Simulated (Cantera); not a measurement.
What does this Cantera script print?

```python
import numpy as np
import cantera as ct

gas_names = """
    C CF CF2 CF3 CF4 CH CHF3 CH2 CH2F2 CH3 CH3F CH4 C2 C2F2 C2F4 C2H C2HF C2H2,acetylene C2H2,vinylidene
    C2H3,vinyl C2H4 C2H5 C2H6 C3 C3H3,propargyl C3H4,allene C3H4,propyne C3H4,cyclo- C3H5,allyl
    C3H6,propylene C3H6,cyclo- C3H7,n-propyl C3H7,i-propyl C3H8 C4 C4H2 C4H4,1,3-cyclo- C4H6,butadiene
    C4H6,2-butyne C4H6,cyclo- C4H8,1-butene C4H8,cis2-buten C4H8,tr2-butene C4H8,isobutene C4H8,cyclo-
    C4H9,n-butyl C4H9,i-butyl C4H9,s-butyl C4H9,t-butyl C4H10,isobutane C4H10,n-butane C5 C5H6,1,3cyclo-
    C5H8,cyclo- C5H10,1-pentene C5H10,cyclo- C5H11,pentyl C5H11,t-pentyl C5H12,n-pentane C5H12,i-pentane
    CH3C(CH3)2CH3 C6H2 C6H5,phenyl C6H6 C6H10,cyclo- C6H12,1-hexene C6H12,cyclo- C6H13,n-hexyl
    C7H7,benzyl C7H8 C7H14,1-heptene C7H15,n-heptyl C7H16,n-heptane C8H8,styrene C8H10,ethylbenz
    C8H16,1-octene C8H17,n-octyl C8H18,isooctane C8H18,n-octane C9H19,n-nonyl C10H8,naphthale
    C10H21,n-decyl C12H9,o-bipheny C12H10,bipheny F F2 H HF H2 H2F2 H3F3 H4F4 H5F5 H6F6 H7F7
""".split()
cond_names = """
    C(gr) C6H6(L) C7H8(L) C8H18(L),n-octa
""".split()


def load(file, names, dense=False):
    # The tables refer to 1 bar. Condensed volumes are neglected.
    table = {s.name: s for s in ct.Species.list_from_file(file)}
    out = []
    for n in names:
        d = dict(table[n].input_data)
        d["thermo"] = dict(d["thermo"], **{"reference-pressure": 1e5})
        if dense:
            d["equation-of-state"] = {"model": "constant-volume", "density": "1e6 g/cm^3"}
        out.append(ct.Species.from_dict(d))
    return out


gas = ct.Solution(thermo="ideal-gas", species=load("nasa_gas.yaml", gas_names))
cond = {s.name: ct.Solution(thermo="fixed-stoichiometry", species=[s], name=s.name)
        for s in load("nasa_condensed.yaml", cond_names, dense=True)}
atoms = {
    'CHF3': {'C': 1, 'H': 1, 'F': 3},
    'CH4': {'C': 1, 'H': 4},
}
top_T = {'C(gr)': 4500}  # K; cautious upper limits of use, not melting points


def equilibrate(T, P, feed):
    n = {}
    for name, mol in feed.items():
        for a, k in atoms[name].items():
            n[a] = n.get(a, 0.0) + k * mol
    gas.TPX = T, P, n
    mass = sum(n.values()) * gas.mean_molecular_weight
    gas.equilibrate("TP")
    valid = [c for c in cond.values() if c.min_temp <= T <= top_T.get(c.name, c.max_temp)]
    mix = ct.Mixture([(gas, mass / gas.mean_molecular_weight)] + [(c, 0.0) for c in valid])
    mix.T, mix.P = T, P
    mix.equilibrate("TP", solver="vcs", rtol=1e-11, max_steps=5000)
    return mix


results = []
T = 1198  # K
P = 10000  # Pa
for m in [0.02, 0.034, 0.058, 0.099, 0.17, 0.29, 0.48, 0.82]:
    feed = {'CHF3': 1, 'CH4': m}  # mol
    mix = equilibrate(T, P, feed)
    results.append((T, P, feed, dict(zip(mix.species_names, mix.species_moles))))

top = {s: max(r[3][s] / sum(r[3][g] for g in gas_names) for r in results) for s in gas_names}
cols = sorted((s for s in top if top[s] > 1e-05), key=lambda s: -top[s])[:5]
seen = [c for c in cond_names if any(r[3].get(c, 0) > 1e-12 for r in results)]
print("log10 of partial pressures in bar; condensed amounts in mol")
print(f"{'n(CH4)':>10s}" + "".join(f"{s[:9]:>10s}" for s in cols + seen))
for T, P, feed, n in results:
    ng = sum(n[g] for g in gas_names)
    print(f"{feed['CH4']:10.4g}" + "".join(f"{np.log10(max(n[s] / ng * P / 1e5, 1e-99)):10.3f}" for s in cols)
          + "".join(f"{n.get(c, 0):10.4g}" for c in seen))
```

Output:

```
log10 of partial pressures in bar; condensed amounts in mol
    n(CH4)        HF       CF4        H2       CH4     C(gr)
      0.02    -1.160    -1.512    -9.531   -20.857      0.54
     0.034    -1.149    -1.536    -9.498   -20.791     0.568
     0.058    -1.133    -1.578    -9.445   -20.684     0.616
     0.099    -1.110    -1.651    -9.361   -20.517     0.698
      0.17    -1.078    -1.785    -9.231   -20.257      0.84
      0.29    -1.040    -2.053    -9.022   -19.839      1.08
      0.48    -1.003    -3.167    -8.390   -18.575      1.46
      0.82    -1.084   -16.761    -1.755    -5.305      1.82
```

These are equilibrium values from Cantera (NASA tables, ideal gas, pure condensed phases), not measurements of a reactor. Gases not in the tables: C2F6 and larger saturated fluorocarbons.
